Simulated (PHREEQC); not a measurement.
Predominance of Ag at 25 °C: total Ag 1e-05 mol/kgw, in an inert sodium salt; pH is set by adding NaOH or an inert acid, and the ionic strength runs from 0.10 to 0.24 mol/kgw over the map. No CO2 enters from the air. The second axis is pe, inside the stability field of water, with full redox equilibrium. Only these solids could form: Ag2O, AgMetal.  Each point names the form that holds most of the Ag.

Computed with PHREEQC (ion-association model, wateq4f.dat).

Q: Which form predominates at each of these points? (1) pH 2, pe 11 (Eh 0.65 V); (2) pH 10, pe 2 (Eh 0.12 V); (3) pH 8, pe -4 (Eh -0.24 V); (4) pH 6, pe 12.5 (Eh 0.74 V).

A: (1) Ag+; (2) AgMetal (solid); (3) AgMetal (solid); (4) Ag+.

Phases and species missing from the database can't appear, and slow reactions may keep a real system off this map.
